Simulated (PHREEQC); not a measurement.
NaOH is added in steps, without added water, to 1 kg of water holding 3.3 mmol/kgw FeCl3, 1.4 mmol/kgw CaCl2 and 11 mmol/kgw HCl, at 25 °C. Oxygen alone is held at its pressure in air (log pO2 = -0.68). No CO2 enters from the air. Only these solids could form: Goethite, Halite.

Base run: PHREEQC, ion-association model, phreeqc.dat. Each further column changes one thing. The table gives Fe in solution (mol/kgw).

| NaOH added (mol) | base | metal-ligand complexes left out | Davies equation for every ion | all activity coefficients set to 1 | Debye-Hückel limiting law |
|---|---|---|---|---|---|
| 0 | 3.08e-6 | 2.35e-6 | 3.35e-6 | 1.92e-6 | 3.89e-6 |
| 0.0033 | 1.89e-6 | 1.45e-6 | ? | 1.18e-6 | 2.37e-6 |
| 0.0077 | 8.37e-7 | 6.53e-7 | ? | 5.28e-7 | 1.04e-6 |
| 0.011 | 3.76e-7 | 2.99e-7 | ? | 2.39e-7 | 4.64e-7 |
| 0.0143 | 1.25e-7 | ? | 1.33e-7 | ? | 1.52e-7 |
| 0.0187 | 7.99e-9 | 7.14e-9 | 8.16e-9 | 5.51e-9 | 9.06e-9 |
| 0.022 | 2.69e-12 | 2.69e-12 | 2.72e-12 | 2.69e-12 | 2.73e-12 |

Task: Complete the blanks.

Result: 
- 0.0033, Davies equation for every ion: 2.04e-6
- 0.0077, Davies equation for every ion: 9.02e-7
- 0.011, Davies equation for every ion: 4.03e-7
- 0.0143, metal-ligand complexes left out: 1.02e-7
- 0.0143, all activity coefficients set to 1: 8.11e-8
